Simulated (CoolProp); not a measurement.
A single-stage vapour-compression cycle with the fluid: evaporating at 230.15 K (dew point), condensing at 295.15 K (bubble point), superheat 2 K, subcooling 2 K, compressor efficiency 0.75, no pressure losses. The same conditions are run with several fluids, on thermodynamics alone (safety and materials aside).

The numbers come from the reference Helmholtz-energy equation of state of each fluid (isobutene: Lemmon 2005; fluoroethane (R161): Wu 2012; R1123: Akasaka 2020; cis-2-butene: Lemmon 2005; R115: Lemmon 2016; isobutane: Bücker 2006) in CoolProp.

**Question.** Rank isobutene, fluoroethane (R161), R1123, cis-2-butene, R115, isobutane by cooling COP, highest first.

**Answer.** cis-2-butene (2.14), isobutene (2.09), fluoroethane (R161) (2.05), isobutane (2.03), R1123 (1.80), R115 (1.71)

```json
[
 {"fluid": "isobutene", "pressure ratio": "14.5", "discharge temperature (K)": "328.0", "refrigerating effect (kJ/kg)": "287", "volumetric capacity (kJ/m³)": "162"},
 {"fluid": "fluoroethane (R161)", "pressure ratio": "10.9", "discharge temperature (K)": "360.6", "refrigerating effect (kJ/kg)": "302", "volumetric capacity (kJ/m³)": "605"},
 {"fluid": "R1123", "pressure ratio": "8.26", "discharge temperature (K)": "333.8", "refrigerating effect (kJ/kg)": "123", "volumetric capacity (kJ/m³)": "1330"},
 {"fluid": "cis-2-butene", "pressure ratio": "17.5", "discharge temperature (K)": "344.0", "refrigerating effect (kJ/kg)": "326", "volumetric capacity (kJ/m³)": "106"},
 {"fluid": "R115", "pressure ratio": "9.79", "discharge temperature (K)": "301.1", "refrigerating effect (kJ/kg)": "65.2", "volumetric capacity (kJ/m³)": "462"},
 {"fluid": "isobutane", "pressure ratio": "13.1", "discharge temperature (K)": "317.9", "refrigerating effect (kJ/kg)": "253", "volumetric capacity (kJ/m³)": "190"}
]
```
